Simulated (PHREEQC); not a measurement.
A made-up water analysis in mg/L, 25 °C, pH 3.74, pe 11.9: Na 240; K 6; Ca 169; Mg 12.3; Cl 76; S(6) as SO4 868; Cu(2) 10.2; Si as SiO2 0.138; Fe(3) 3.48.

Na is adjusted to close the charge balance.
Valence states are taken as typed.

Model: ion-association model, wateq4f.dat, run in PHREEQC.

**Question.** Give the saturation index SI = log(IAP/K) of SiO2(a) (SiO2), Jarosite-K (KFe3(SO4)2(OH)6), Mirabilite (Na2SO4:10H2O), Fe(OH)3(a) (Fe(OH)3), Quartz (SiO2), Hematite (Fe2O3), Goethite (FeOOH), before anything precipitates. Which could form?

**Answer.** SiO2(a) -2.92; Jarosite-K +3.43; Mirabilite -5.45; Fe(OH)3(a) -0.17; Quartz -1.65; Hematite +13.44; Goethite +5.72. Supersaturated: Jarosite-K, Hematite, Goethite. (pH 3.74.)

A positive SI says that a solid can form, not how fast.
